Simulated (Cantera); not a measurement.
Input: 1 mol Ti(OiPr)4, 0.83 mol C3H8, 45 mol N2, equilibrated at 2173 K and 0.150 Torr.

These are equilibrium values from Cantera (NASA tables, ideal gas, pure condensed phases), not measurements of a reactor. Candidate condensed phases: C, C6H6, C7H8, C8H18, H2O, Ti, TiC, TiN, TiO, TiO2, Ti2O3, Ti3O5, Ti4O7; 139 gas species. The feed counts by its element totals alone. TiC: taken at fixed stoichiometry. Kinetics and transport are ignored.

Base state: N2 0.626, H2 0.168, H 0.140, CO 0.0561, HCN 0.00894, HNC 0.000678, C2H2 (acetylene) 0.000370, CN 0.000252 (mole fractions); condensed: C(graphite) + TiC(s).

**Question.** What changes in the equilibrium state with this change: pressure from 0.150 Torr to 10.0 Torr?

**Answer.** 
```
species             before     after
----------------  --------  --------
N2                   0.626     0.666
H2                   0.168     0.242
CO                  0.0561    0.0597
H                    0.140    0.0205
HCN                0.00894    0.0111
Ti                 8.28e-5   1.24e-6
CN                0.000252   3.18e-5
C2H2 (acetylene)  0.000370  0.000533
HNC               0.000678  0.000839
C(graphite), mol      8.74      8.62
TiC(s), mol          0.994     1.000
```

**Question.** What changes in the equilibrium state with this change: pressure from 0.150 Torr to 0.975 Torr?

**Answer.** 
```
species             before     after
----------------  --------  --------
N2                   0.626     0.652
H2                   0.168     0.216
H                    0.140    0.0622
HCN                0.00894    0.0103
CO                  0.0561    0.0584
Ti                 8.28e-5   1.27e-5
CN                0.000252  0.000101
C2H2 (acetylene)  0.000370  0.000476
HNC               0.000678  0.000784
C(graphite), mol      8.74      8.66
TiC(s), mol          0.994     0.999
```
